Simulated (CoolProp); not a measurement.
Vapour-liquid equilibrium of R125 (1) + CF3OCH3 (HFE-143m) (2) at 249.9 K; x and y are mole fractions of (1).

Computed with CoolProp (multi-fluid Helmholtz-energy mixture model, Lemmon 2005 and Akasaka 2012; pair parameters Bell 2016).

```json
[
 {"x": "0.05", "bubble pressure (kPa)": "111.2", "y at the bubble point": "0.119", "dew pressure at overall composition x (kPa)": "106.2", "liquid density (mol/L)": "12.33"},
 {"x": "0.2", "bubble pressure (kPa)": "138.0", "y at the bubble point": "0.396", "dew pressure at overall composition x (kPa)": "117.9", "liquid density (mol/L)": "12.27"},
 {"x": "0.35", "bubble pressure (kPa)": "166.5", "y at the bubble point": "0.590", "dew pressure at overall composition x (kPa)": "132.7", "liquid density (mol/L)": "12.20"},
 {"x": "0.5", "bubble pressure (kPa)": "196.1", "y at the bubble point": "0.730", "dew pressure at overall composition x (kPa)": "151.9", "liquid density (mol/L)": "12.13"},
 {"x": "0.65", "bubble pressure (kPa)": "226.2", "y at the bubble point": "0.835", "dew pressure at overall composition x (kPa)": "177.9", "liquid density (mol/L)": "12.05"},
 {"x": "0.8", "bubble pressure (kPa)": "256.8", "y at the bubble point": "0.916", "dew pressure at overall composition x (kPa)": "215.1", "liquid density (mol/L)": "11.96"},
 {"x": "0.95", "bubble pressure (kPa)": "287.8", "y at the bubble point": "0.981", "dew pressure at overall composition x (kPa)": "272.2", "liquid density (mol/L)": "11.86"}
]
```

No azeotrope shows between x = 0.05 and 0.95.

The pair parameters rest on a limited set of measurements; away from them the model extrapolates.
